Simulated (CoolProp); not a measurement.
R1234yf at 366.61 K and 12.1 MPa flows at 2.4 m/s in a round tube of 25 mm bore and 0.25 µm roughness, fully developed (64/Re and Nu = 3.66 if laminar; Colebrook and Gnielinski if turbulent). Each further row changes one setting.

Model: reference Helmholtz-energy equation of state, Lemmon 2022, in CoolProp.

```csv
case,Reynolds number,Darcy friction factor,pressure drop (Pa/m),heat-transfer coefficient (W/(m² K)),mass flow (kg/h)
as stated,581000,___,1410,3770,4000
velocity 4.8 m/s,1160000,___,___,6860,8010
diameter 50 mm,1160000,0.0115,624,3400,16000
```

**Question.** What belongs in the gaps?

**Answer.** 
- as stated, Darcy friction factor: 0.0130
- velocity 4.8 m/s, Darcy friction factor: 0.0116
- velocity 4.8 m/s, pressure drop (Pa/m): 5040

Viscosity comes from a separate model (Bell 2016), an estimate that may be off by 10 % or more. Thermal conductivity comes from a separate model (Perkins 2011).
